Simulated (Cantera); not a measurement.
Cantera with NASA thermochemical tables; ideal gases at 1 bar, condensed phases pure. Values are per mole of reaction as written; species without (g) are pure solids or liquids, kept so even where they would boil at 1 bar. NbO: taken at fixed stoichiometry.

Nb + H2O(g) → 2 H(g) + NbO

| T (K) | ΔH° (kJ) | ΔS° (J/K) | ΔG° (kJ) | log10 K |
|---|---|---|---|---|
| 1323 | ? | ? | ? | ? |
| 1523 | 287.4 | 90.3 | 149.9 | -5.14 |
| 1723 | 291.3 | 92.7 | 131.6 | -3.99 |
| 1923 | 295.0 | 94.7 | 112.8 | -3.06 |
| 2123 | ? | ? | ? | ? |

Fill in the missing entries.


- 1323, ΔH° (kJ): 283.3
- 1323, ΔS° (J/K): 87.4
- 1323, ΔG° (kJ): 167.7
- 1323, log10 K: -6.62
- 2123, ΔH° (kJ): 298.4
- 2123, ΔS° (J/K): 96.4
- 2123, ΔG° (kJ): 93.7
- 2123, log10 K: -2.31
